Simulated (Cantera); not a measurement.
An adiabatic, constant-pressure homogeneous reactor starts with 19.5 % CH4, 16.9 % O2, 63.6 % N2, equivalence ratio 2.3, at 1798 K and 3680 Torr.

Detailed kinetics in Cantera: GRI-Mech 3.0 (53 species, 325 reactions).

One state of this run: T (K) = 2641; x CH4 = 7.87e-5; x O2 = 5.23e-6; x H2O2 = 4.56e-9; x CH2CO = 8.88e-7; x C2H6 = 7.97e-10. x: mole fraction; the columns are a selection and need not sum to one.

Question: Which value of t (s) does it belong to?
(A) 0.00192
(B) 2.54e-5
(C) 0.0168
(D) 0.000107

Answer: D, 0.000107
